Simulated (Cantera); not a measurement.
What does this Cantera script print?

```python
import numpy as np
import cantera as ct

gas_names = """
    N N2 Ti
""".split()
cond_names = """
    Ti(a) Ti(b) Ti(L) TiN(s) TiN(L)
""".split()


def load(file, names, dense=False):
    # The tables refer to 1 bar. Condensed volumes are neglected.
    table = {s.name: s for s in ct.Species.list_from_file(file)}
    out = []
    for n in names:
        d = dict(table[n].input_data)
        d["thermo"] = dict(d["thermo"], **{"reference-pressure": 1e5})
        if dense:
            d["equation-of-state"] = {"model": "constant-volume", "density": "1e6 g/cm^3"}
        out.append(ct.Species.from_dict(d))
    return out


gas = ct.Solution(thermo="ideal-gas", species=load("nasa_gas.yaml", gas_names))
cond = {s.name: ct.Solution(thermo="fixed-stoichiometry", species=[s], name=s.name)
        for s in load("nasa_condensed.yaml", cond_names, dense=True)}
atoms = {
    'TiN': {'Ti': 1, 'N': 1},
    'N2': {'N': 2},
}
top_T = {}  # K; cautious upper limits of use, not melting points


def equilibrate(T, P, feed):
    n = {}
    for name, mol in feed.items():
        for a, k in atoms[name].items():
            n[a] = n.get(a, 0.0) + k * mol
    gas.TPX = T, P, n
    mass = sum(n.values()) * gas.mean_molecular_weight
    gas.equilibrate("TP")
    valid = [c for c in cond.values() if c.min_temp <= T <= top_T.get(c.name, c.max_temp)]
    mix = ct.Mixture([(gas, mass / gas.mean_molecular_weight)] + [(c, 0.0) for c in valid])
    mix.T, mix.P = T, P
    mix.equilibrate("TP", solver="vcs", rtol=1e-11, max_steps=5000)
    return mix


results = []
feed = {'TiN': 1, 'N2': 0.015}  # mol
T = 1600  # K
P = 270  # Pa
mix = equilibrate(T, P, feed)
results.append((T, P, feed, dict(zip(mix.species_names, mix.species_moles))))
print(gas.report(threshold=0.001))
for i in range(1, mix.n_phases):
    print(f"{mix.phase(i).name:16s} {mix.phase_moles(i):12.5e} mol")
```

Output:

```
       temperature   1600 K
          pressure   270 Pa
           density   0.00056857 kg/m^3
  mean mol. weight   28.014 kg/kmol
   phase of matter   gas

                          1 kg             1 kmol
                     ---------------   ---------------
          enthalpy        1.4943e+06        4.1861e+07  J
   internal energy        1.0194e+06        2.8558e+07  J
           entropy             10469        2.9328e+05  J/K
    Gibbs function       -1.5256e+07       -4.2739e+08  J
 heat capacity c_p              1252             35072  J/K
 heat capacity c_v            955.16             26758  J/K

                      mass frac. Y      mole frac. X     chem. pot. / RT
                     ---------------   ---------------   ---------------
                N2                 1                 1           -32.127
     [   +2 minor]        1.1244e-10        7.4908e-11

Ti(b)             0.00000e+00 mol
TiN(s)            1.00000e+00 mol
```

Method: chemical equilibrium by Gibbs-energy minimisation in Cantera with the NASA 1993 tables (ideal gas, pure condensed phases). TiN: taken at fixed stoichiometry.
